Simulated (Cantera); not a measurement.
Input (Python, Cantera):

```python
import numpy as np
import cantera as ct

gas = ct.Solution("gri30.yaml")
gas.TP = 300, 89000
flame = ct.CounterflowDiffusionFlame(gas, width=0.02)
flame.fuel_inlet.X, flame.fuel_inlet.T = {'C2H4': 1}, 373
flame.oxidizer_inlet.X, flame.oxidizer_inlet.T = {'O2': 0.18, 'N2': 0.82}, 598
flame.set_refine_criteria(ratio=3, slope=0.12, curve=0.24, prune=0.03)
show = ['OH', 'H', 'NO', 'CO', 'C2H2']

rows = []
print(f"{'mdot':>8s}{'a_max':>10s}{'a_mean':>10s}{'Tmax/K':>9s}" + "".join(f"{s:>11s}" for s in show) + "   (peak mole fractions)")
for i, mdot in enumerate([0.22, 0.33, 0.49, 0.72, 1.1, 1.6, 2.3, 3.4, 5.1]):  # kg/m2/s on the oxidiser side
    flame.oxidizer_inlet.mdot, flame.fuel_inlet.mdot = mdot, 1.1 * mdot
    flame.solve(loglevel=0, auto=(i == 0))
    if flame.T.max() < max(373, 598) + 100:
        print(f"{mdot:8.3g}  no burning solution found from the previous one")
        break
    dT = np.abs(np.gradient(flame.T, flame.grid))
    rows.append([flame.strain_rate("max"), flame.strain_rate("mean"), flame.T.max(),
                 *(flame.X[gas.species_index(s)].max() for s in show), max(dT[0], dT[-1]) / dT.max()])
    print(f"{mdot:8.3g}{rows[-1][0]:10.1f}{rows[-1][1]:10.1f}{rows[-1][2]:9.1f}" + "".join(f"{x:11.3e}" for x in rows[-1][3:-1]))
```

It prints:

```
    mdot     a_max    a_mean   Tmax/K         OH          H         NO         CO       C2H2   (peak mole fractions)
    0.22     214.8      36.4   2115.5  7.036e-03  4.935e-03  3.389e-04  7.986e-02  7.870e-02
    0.33     311.7      54.6   2093.6  6.970e-03  5.303e-03  3.169e-04  7.878e-02  7.748e-02
    0.49     448.9      81.1   2073.9  6.905e-03  5.683e-03  2.932e-04  7.802e-02  7.648e-02
    0.72     640.0     119.2   2053.8  6.800e-03  6.043e-03  2.661e-04  7.761e-02  7.529e-02
     1.1     944.1     182.1   2027.1  6.579e-03  6.381e-03  2.290e-04  7.743e-02  7.343e-02
     1.6    1327.6     264.9   1999.2  6.287e-03  6.609e-03  1.913e-04  7.789e-02  7.090e-02
     2.3    1843.3     380.7   1967.2  5.909e-03  6.730e-03  1.522e-04  7.921e-02  6.760e-02
     3.4    2614.6     562.8   1926.4  5.384e-03  6.701e-03  1.096e-04  8.220e-02  6.287e-02
     5.1    3736.4     844.2   1869.1  4.613e-03  6.344e-03  6.568e-05  8.757e-02  5.554e-02
```

Detailed kinetics in Cantera: GRI-Mech 3.0 (53 species, 325 reactions). GRI-Mech 3.0 was tuned for natural gas; its chemistry of ethylene as a main component is partial and can be far from experiment. GRI-Mech 3.0 has no aromatics or soot, which form on the fuel side of real flames. The maximum strain rate includes the flame's own expansion and is several times the mean.
